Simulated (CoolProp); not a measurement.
The fluid at 298.15 K and 1.88 MPa expands adiabatically to 0.28 MPa with isentropic efficiency 0.8. The same conditions are run with several fluids, on thermodynamics alone (safety and materials aside).

The numbers come from the reference Helmholtz-energy equation of state of each fluid (sulfur hexafluoride: Guder 2009; fluorine: de Reuck 1990; CHF3 (R23): Penoncello 2003; hydrogen chloride: Thol 2018; oxygen: Schmidt 1985) in CoolProp.

```json
[
 {"fluid": "sulfur hexafluoride", "work (kJ/kg)": "?", "final temperature (K)": "246.1", "final phase": "gas", "final density (kg/m³)": "21.3"},
 {"fluid": "fluorine", "work (kJ/kg)": "76.6", "final temperature (K)": "200.0", "final phase": "gas", "final density (kg/m³)": "?"},
 {"fluid": "CHF3 (R23)", "work (kJ/kg)": "?", "final temperature (K)": "?", "final phase": "gas", "final density (kg/m³)": "11.5"},
 {"fluid": "hydrogen chloride", "work (kJ/kg)": "?", "final temperature (K)": "?", "final phase": "two-phase, vapour fraction 0.957", "final density (kg/m³)": "?"},
 {"fluid": "oxygen", "work (kJ/kg)": "?", "final temperature (K)": "196.5", "final phase": "gas", "final density (kg/m³)": "5.53"}
]
```

Q: What belongs in the gaps?

A: 
- sulfur hexafluoride, work (kJ/kg): 19.7
- fluorine, final density (kg/m³): 6.44
- CHF3 (R23), work (kJ/kg): 39.8
- CHF3 (R23), final temperature (K): 219.4
- hydrogen chloride, work (kJ/kg): 73.4
- hydrogen chloride, final temperature (K): 208.2
- hydrogen chloride, final density (kg/m³): 6.55
- oxygen, work (kJ/kg): 89.6
